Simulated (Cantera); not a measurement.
Source: NASA polynomial tables (part measured, part estimated), evaluated in Cantera. Values are per mole of reaction as written; species without (g) are pure solids or liquids, kept so even where they would boil at 1 bar.

OH(g) + Cs ⇌ CsOH, with ΔH° = -456.1 kJ and ΔS° = -170.2 J/K at 300 K.

Question: How far is the shortcut ΔG° ≈ ΔH°(300 K) − T·ΔS°(300 K) from the full temperature-dependent value at 423, 523, 623, 723, 823, 923, 1023, 1123 K?

Answer: 
```csv
T (K),shortcut (kJ),full (kJ),difference (kJ),difference in log10 K,condensed phases
423,-384.1,-383.5,-0.6,0.08,"Cs(l), CsOH(s)"
523,-367.1,-367.0,-0.1,0.01,"Cs(l), CsOH(s)"
623,-350.0,-352.0,2.0,-0.17,"Cs(l), CsOH(l)"
723,-333.0,-338.0,5.0,-0.36,"Cs(l), CsOH(l)"
823,-316.0,-324.2,8.2,-0.52,"Cs(l), CsOH(l)"
923,-299.0,-310.7,11.8,-0.67,"Cs(l), CsOH(l)"
1023,-282.0,-297.5,15.5,-0.79,"Cs(l), CsOH(l)"
1123,-264.9,-284.5,19.5,-0.91,"Cs(l), CsOH(l)"
```
The shortcut ignores heat capacities and the phase changes listed.
